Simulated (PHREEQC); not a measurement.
Part of a PHREEQC output (ion-association model, phreeqc.dat) (species under 1e-09 mol/kgw left out):

```
Initial solution 1.

-----------------------------Solution composition------------------------------

	Elements           Molality       Moles

	F                 4.300e-03   4.300e-03
	Si                2.400e-07   2.400e-07
	Tma               1.000e-04   1.000e-04

----------------------------Description of solution----------------------------

                                       pH  =   3.009      Charge balance
                                       pe  =   4.000
    Specific Conductance (µS/cm,  75°C)  = 922
                        Density (g/cm³)  =   0.99602
                               Volume (L)  =   1.00409
                        Activity of water  =   1.000
                 Ionic strength (mol/kgw)  =   1.118e-03
                       Mass of water (kg)  =   1.000e+00
                 Total alkalinity (eq/kg)  =  -4.200e-03
                       Temperature (°C)  =  75.00
                           Pressure (atm)  = 500.00
                  Electrical balance (eq)  =  -1.491e-19
 Percent error, 100*(Cat-|An|)/(Cat+|An|)  =  -0.00
                               Iterations  =  11
                                  Total H  = 1.110166e+02
                                  Total O  = 5.550622e+01

----------------------------Distribution of species----------------------------

                                               Log       Log       Log    mole V
   Species          Molality    Activity  Molality  Activity     Gamma  cm³/mol

   H+              1.018e-03   9.794e-04    -2.992    -3.009    -0.017      0.00
   H2O             5.551e+01   9.999e-01     1.744    -0.000     0.000     18.09
F             4.300e-03
   HF              3.169e-03   3.170e-03    -2.499    -2.499     0.000     14.25
   F-              1.105e-03   1.061e-03    -2.957    -2.974    -0.018     -1.18
   HF2-            1.290e-05   1.239e-05    -4.889    -4.907    -0.018     22.42
   SiF6-2          3.116e-09   2.656e-09    -8.506    -8.576    -0.069     40.99
Si            2.400e-07
   H4SiO4          2.369e-07   2.369e-07    -6.625    -6.625     0.000     49.74
   SiF6-2          3.116e-09   2.656e-09    -8.506    -8.576    -0.069     40.99
Tma           1.000e-04
   Tma+            1.000e-04   9.604e-05    -4.000    -4.018    -0.018     (0)

------------------------------Saturation indices-------------------------------

  Phase               SI** log IAP   log K(348 K, 500 atm)

  Chalcedony       -3.64     -6.63   -2.98  SiO2
  H2(g)           -14.22    -17.57   -3.35  H2
  H2O(g)           -0.29     -0.00    0.29  H2O
  O2(g)           -40.48    -43.82   -3.34  O2
  Quartz           -3.34     -6.63   -3.28  SiO2
  SiO2(a)          -4.16     -6.63   -2.46  SiO2

**For a gas, SI = log10(fugacity). Fugacity = pressure * phi / 1 atm.
  For ideal gases, phi = 1.
```

Q: What share of the F does its main species hold, and what mean charge does dissolved F carry?

A: HF holds 74 % of the F; over all its species the charge per F is -0.26.

No solid was allowed to form. Under pressure, the constants of complexes without a molar volume in the database are unreliable. (CH3)4N+ isn't in the database: it is added as a free cation with an ion size of 4 Å. Away from 25 °C the constants follow the database's enthalpies or fits; those with neither stay at their 25 °C values. SiF6-2 is the database's only silicon fluoride. Rows of some solids may be left out of the saturation table. The pe isn't typed and stays at its default of 4, so the indices of metals, sulfur and redox gases mean little. The printed conductance leaves out ions that have no diffusion coefficient in the database. Solids whose constants lack an enthalpy keep their 25 °C log K in the table. Solids without a molar volume get a wrong pressure term in the table.
